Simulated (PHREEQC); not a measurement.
Predominance of As at 10 °C: total As 9e-05 mol/kgw, F 0.01, Cl 0.0021, in an inert sodium salt; pH is set by adding NaOH or an inert acid, and the ionic strength runs from 0.14 to 0.26 mol/kgw over the map. No CO2 enters from the air. The second axis is pe, inside the stability field of water, with full redox equilibrium. Solids allowed: Arsenolite, As_native. Others were left out.  Each point names the form that holds most of the As.

The numbers come from PHREEQC with the ion-association model, wateq4f.dat.

Question: Which form predominates at each of these points? (1) pH 2, pe 0 (Eh 0.00 V); (2) pH 1, pe 8 (Eh 0.45 V); (3) pH 13, pe 3 (Eh 0.17 V); (4) pH 1, pe 18 (Eh 1.01 V); (5) pH 2, pe 6 (Eh 0.34 V).

Answer: (1) As_native (solid); (2) H3AsO3 (aq); (3) AsO4-3; (4) H3AsO4 (aq); (5) H3AsO3 (aq).

Phases and species missing from the database can't appear, and slow reactions may keep a real system off this map. Constants without temperature data keep their 25 °C values here. Bromine and chlorine redox is not in the database.
